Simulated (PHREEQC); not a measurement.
1.7 mol of Quartz (SiO2) reacts with 1 kg of water at 25 °C by the database's rate law, with 1.4 m² per mol, salt factor 1. Oxygen alone is held at its pressure in air (log pO2 = -0.68). No CO2 enters from the air. Precipitation was switched off in this run.

Base run: PHREEQC, ion-association model, phreeqc.dat. Each further column changes one thing. The table gives dissolved Si (mol/kgw).

```json
[
 {"time (s)": "400000", "base": "1.93e-8", "surface area ten times larger": "1.93e-7", "temperature from 25 to 40 °C": "1.10e-7"},
 {"time (s)": "1000000", "base": "4.83e-8", "surface area ten times larger": "…", "temperature from 25 to 40 °C": "2.75e-7"},
 {"time (s)": "2520000", "base": "1.22e-7", "surface area ten times larger": "1.21e-6", "temperature from 25 to 40 °C": "6.92e-7"},
 {"time (s)": "6340000", "base": "3.06e-7", "surface area ten times larger": "3.02e-6", "temperature from 25 to 40 °C": "…"},
 {"time (s)": "1.59e7", "base": "7.66e-7", "surface area ten times larger": "7.41e-6", "temperature from 25 to 40 °C": "4.32e-6"},
 {"time (s)": "2.52e7", "base": "1.21e-6", "surface area ten times larger": "…", "temperature from 25 to 40 °C": "…"},
 {"time (s)": "6.34e7", "base": "3.02e-6", "surface area ten times larger": "2.66e-5", "temperature from 25 to 40 °C": "1.66e-5"},
 {"time (s)": "1.59e8", "base": "7.41e-6", "surface area ten times larger": "5.45e-5", "temperature from 25 to 40 °C": "…"},
 {"time (s)": "4.00e8", "base": "1.77e-5", "surface area ten times larger": "…", "temperature from 25 to 40 °C": "8.10e-5"}
]
```

Problem. Complete the blanks.

Solution. 
- 1000000, surface area ten times larger: 4.82e-7
- 6340000, temperature from 25 to 40 °C: 1.74e-6
- 2.52e7, surface area ten times larger: 1.15e-5
- 2.52e7, temperature from 25 to 40 °C: 6.79e-6
- 1.59e8, temperature from 25 to 40 °C: 3.86e-5
- 4.00e8, surface area ten times larger: 8.82e-5

 At this temperature some constants are extrapolated from 25 °C, and those without enthalpy data are left unchanged.
